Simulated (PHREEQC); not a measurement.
# Reverse-osmosis permeate (model solution)

A made-up water analysis in mmol/kgw, 15 °C, pH 5.68, pe 10.8:

```csv
constituent,mmol/kgw
Na,0.0666
K,0.233
Ca,0.22
Mg,0.0104
Cl,0.525
S(6),0.118
Alkalinity (meq/kgw),0.0113
O(0) (counted as O atoms),0.0007
Ni,0.000394
Li,0.000583
Sr,0.000262
Ba,0.00276
```

Valence states are taken as typed.

The numbers come from PHREEQC with the ion-association model, wateq4f.dat.

No solid was allowed to form.

Predict the charge-balance error.

charge-balance error -0.3 %.

In which forms is Ba present?

Ba+2 96 %, BaSO4 4.1 % of the Ba.

Saturation is exceeded, for instance for Barite; the values hold only as long as no solid forms.
